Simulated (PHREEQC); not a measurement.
PHREEQC input (Pitzer model, pitzer.dat):

```
SOLUTION 1
  temp 25
  units mol/kgw
  pH 7 charge
  B 0.0208
  Na 0.0104
  Cl 1.94
  Mg 0.97
END
```

Output (species under 1e-10 mol/kgw left out):

```
Initial solution 1.

-----------------------------Solution composition------------------------------

	Elements           Molality       Moles

	B                 2.080e-02   2.080e-02
	Cl                1.940e+00   1.940e+00
	Mg                9.700e-01   9.700e-01
	Na                1.040e-02   1.040e-02

----------------------------Description of solution----------------------------

                                       pH  =   7.819      Charge balance
                                       pe  =   4.000
    Specific Conductance (µS/cm,  25°C)  = 91276
                        Density (g/cm³)  =   1.06967
                               Volume (L)  =   1.02279
                        Activity of water  =   0.944
                 Ionic strength (mol/kgw)  =   2.907e+00
                       Mass of water (kg)  =   1.000e+00
                 Total alkalinity (eq/kg)  =   1.040e-02
                       Temperature (°C)  =  25.00
                  Electrical balance (eq)  =   4.959e-12
 Percent error, 100*(Cat-|An|)/(Cat+|An|)  =   0.00
                               Iterations  =  19
                         Gamma iterations  =   5
                      Osmotic coefficient  =   1.09711
                         Density of water  =   0.99704
                                  Total H  = 1.110850e+02
                                  Total O  = 5.557892e+01

----------------------------Distribution of species----------------------------

                                                    MacInnes  MacInnes
                                MacInnes       Log       Log       Log    mole V
   Species          Molality    Activity  Molality  Activity     Gamma  cm³/mol

   OH-             4.256e-06   6.289e-07    -5.371    -6.201    -0.830      0.64
   H+              9.557e-09   1.519e-08    -8.020    -7.819     0.201      0.00
   H2O             5.551e+01   9.436e-01     1.744    -0.025     0.000     18.07
B             2.080e-02
   B(OH)3          1.039e-02   1.476e-02    -1.983    -1.831     0.152     39.23
   MgB(OH)4+       6.506e-03   6.852e-03    -2.187    -2.164     0.022     (0)
   B(OH)4-         3.807e-03   5.291e-04    -2.419    -3.276    -0.857     (0)
   B3O3(OH)4-      2.496e-05   7.054e-06    -4.603    -5.152    -0.549     (0)
   B4O5(OH)4-2     4.985e-06   1.800e-08    -5.302    -7.745    -2.442     (0)
Cl            1.940e+00
   Cl-             1.940e+00   1.105e+00     0.288     0.043    -0.244     19.53
Mg            9.700e-01
   Mg+2            9.634e-01   5.168e-01    -0.016    -0.287    -0.271    -19.17
   MgB(OH)4+       6.506e-03   6.852e-03    -2.187    -2.164     0.022     (0)
   MgOH+           4.787e-05   4.985e-05    -4.320    -4.302     0.018     (0)
Na            1.040e-02
   Na+             1.040e-02   1.037e-02    -1.983    -1.984    -0.001      0.45

------------------------------Saturation indices-------------------------------

  Phase               SI** log IAP   log K(298 K,   1 atm)

  Bischofite       -4.94     -0.35    4.59  MgCl2:6H2O
  Borax            -8.24      4.22   12.46  Na2(B4O5(OH)4):8H2O
  Boric_acid,s     -1.80     -1.83   -0.03  B(OH)3
  Brucite          -1.81    -12.69  -10.88  Mg(OH)2
  H2O(g)           -1.53     -0.03    1.50  H2O
  Halite           -3.52     -1.94    1.58  NaCl
  MgCl2_2H2O      -14.81     -0.25   14.56  MgCl2:2H2O
  MgCl2_4H2O       -7.28     -0.30    6.98  MgCl2:4H2O
  NaB5O8:5H2O      -9.16     -3.27    5.89  NaB5O8:5H2O
  NaBO2:4H2O       -5.64      3.93    9.57  NaBO2:4H2O

**For a gas, SI = log10(fugacity). Fugacity = pressure * phi / 1 atm.
  For ideal gases, phi = 1.
```

This is a speciation only: nothing precipitates in the calculation. Complexes and solids missing from the database can't appear. In brines, pH and single-ion activities rest on the MacInnes convention. Rows of some solids may be left out of the saturation table. The pe isn't typed and stays at its default of 4, so the indices of metals, sulfur and redox gases mean little.
